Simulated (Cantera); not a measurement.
Source: NASA polynomial tables (part measured, part estimated), evaluated in Cantera. Values are per mole of reaction as written; species without (g) are pure solids or liquids, kept so even where they would boil at 1 bar.

6 H₂O(g) + 7 CrN ⇌ 4 NH₃(g) + 7 Cr + 3 NO₂(g), with ΔH° = 2190.6 kJ and ΔS° = 262.6 J/K at 300 K.

Question: How far is the shortcut ΔG° ≈ ΔH°(300 K) − T·ΔS°(300 K) from the full temperature-dependent value at 1048, 1098, 1148, 1198, 1248, 1298, 1348, 1398 K?

Answer: 
```tsv
T (K)	shortcut (kJ)	full (kJ)	difference (kJ)	difference in log10 K
1048	1915.4	1961.9	-46.5	2.32
1098	1902.3	1952.9	-50.7	2.41
1148	1889.1	1944.0	-54.8	2.49
1198	1876.0	1935.0	-59.0	2.57
1248	1862.9	1926.0	-63.1	2.64
1298	1849.7	1916.9	-67.2	2.70
1348	1836.6	1907.8	-71.2	2.76
1398	1823.5	1898.7	-75.3	2.81
```
The shortcut ignores the heat-capacity change of the reaction.
